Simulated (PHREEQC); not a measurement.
PHREEQC input (ion-association model, phreeqc.dat):

```
SOLUTION 1
  temp 25
  units mol/kgw
  pH 7 charge
  Cl 0.38
  Cu(2) 0.19
END
```

Output (species under 1e-10 mol/kgw left out):

```
Initial solution 1.

-----------------------------Solution composition------------------------------

	Elements           Molality       Moles

	Cl                3.800e-01   3.800e-01
	Cu(2)             1.900e-01   1.900e-01

----------------------------Description of solution----------------------------

                                       pH  =   4.146      Charge balance
                                       pe  =   4.000
    Specific Conductance (µS/cm,  25°C)  = 27006
                        Density (g/cm³)  =   1.01986
                               Volume (L)  =   1.00557
                        Activity of water  =   0.991
                 Ionic strength (mol/kgw)  =   4.927e-01
                       Mass of water (kg)  =   1.000e+00
                 Total alkalinity (eq/kg)  =   2.236e-13
                       Temperature (°C)  =  25.00
                  Electrical balance (eq)  =   1.113e-11
 Percent error, 100*(Cat-|An|)/(Cat+|An|)  =   0.00
                               Iterations  =   8
                                  Total H  = 1.110126e+02
                                  Total O  = 5.550631e+01

----------------------------Distribution of species----------------------------

                                               Log       Log       Log    mole V
   Species          Molality    Activity  Molality  Activity     Gamma  cm³/mol

   H+              9.352e-05   7.153e-05    -4.029    -4.146    -0.116      0.00
   OH-             2.213e-10   1.402e-10    -9.655    -9.853    -0.198     -2.94
   H2O             5.551e+01   9.910e-01     1.744    -0.004     0.000     18.07
Cl            3.800e-01
   Cl-             3.402e-01   2.214e-01    -0.468    -0.655    -0.187     18.69
   CuCl+           3.498e-02   2.278e-02    -1.456    -1.642    -0.186      1.62
   CuCl2           2.419e-03   2.709e-03    -2.616    -2.567     0.049     31.02
   CuCl3-          3.268e-06   2.128e-06    -5.486    -5.672    -0.186     (0)
   CuCl4-2         1.092e-08   2.362e-09    -7.962    -8.627    -0.665     (0)
Cu(2)         1.900e-01
   Cu+2            1.525e-01   3.823e-02    -0.817    -1.418    -0.601    -25.44
   CuCl+           3.498e-02   2.278e-02    -1.456    -1.642    -0.186      1.62
   CuCl2           2.419e-03   2.709e-03    -2.616    -2.567     0.049     31.02
   Cu2(OH)2+2      4.256e-05   1.228e-05    -4.371    -4.911    -0.540     (0)
   CuOH+           8.133e-06   5.297e-06    -5.090    -5.276    -0.186     (0)
   CuCl3-          3.268e-06   2.128e-06    -5.486    -5.672    -0.186     (0)
   Cu(OH)2         1.369e-07   1.533e-07    -6.864    -6.814     0.049     (0)
   CuCl4-2         1.092e-08   2.362e-09    -7.962    -8.627    -0.665     (0)

------------------------------Saturation indices-------------------------------

  Phase               SI** log IAP   log K(298 K,   1 atm)

  H2(g)           -16.34    -19.44   -3.10  H2
  H2O(g)           -1.51     -0.00    1.50  H2O
  O2(g)           -50.61    -53.51   -2.89  O2

**For a gas, SI = log10(fugacity). Fugacity = pressure * phi / 1 atm.
  For ideal gases, phi = 1.
```

No solid was allowed to form. Rows of some solids may be left out of the saturation table. The pe isn't typed and stays at its default of 4, so the indices of metals, sulfur and redox gases mean little. The printed conductance leaves out ions that have no diffusion coefficient in the database.
